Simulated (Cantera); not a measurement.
Charge: 1 mol SiF4, 0.074 mol O3, a varied amount of H2, equilibrated at 10.0 mbar.

Cantera equilibrium calculation (NASA polynomials, part measured and part estimated; ideal gas, pure solids and liquids). Candidate condensed phases: H2O, Si, SiO2; 38 gas species. The tables' values for SiF2, SiF3 are old estimates. The tables hold silica as quartz up to 1696 K and as liquid above; real silica turns to tridymite and cristobalite and melts near 1996 K. The numbers say what is thermodynamically allowed, not how fast it happens.

Stable condensed phases, one row left out:

```
T in °C \ n(H2) in mol
         12 16 20 24 29 33 37 41 45 49 53 57
   1802   A  A  A  A  A  A  A  A  A  A  A  A
   1727   A  A  A  A  A  A  A  A  A  A  A  A
   1652   A  A  A  A  A  A  A  A  A  A  A  A
   1577   A  A  A  A  A  A  A  A  A  A  A  A
   1502   A  A  A  A  A  A  A  A  A  A  A  A
   1352   B  A  A  A  A  A  A  A  A  A  A  A
   1277   B  B  B  B  B  B  B  A  A  A  A  A
   1202   B  B  B  B  B  B  B  B  B  B  B  B
   1127   B  B  B  B  B  B  B  B  B  B  B  B
   1052   B  B  B  B  B  B  B  B  B  B  B  B
```

A: gas only; B: SiO2.

Q: Give the row for 1427 °C.

A: 12: gas only; 16: gas only; 20: gas only; 24: gas only; 29: gas only; 33: gas only; 37: gas only; 41: gas only; 45: gas only; 49: gas only; 53: gas only; 57: gas only.
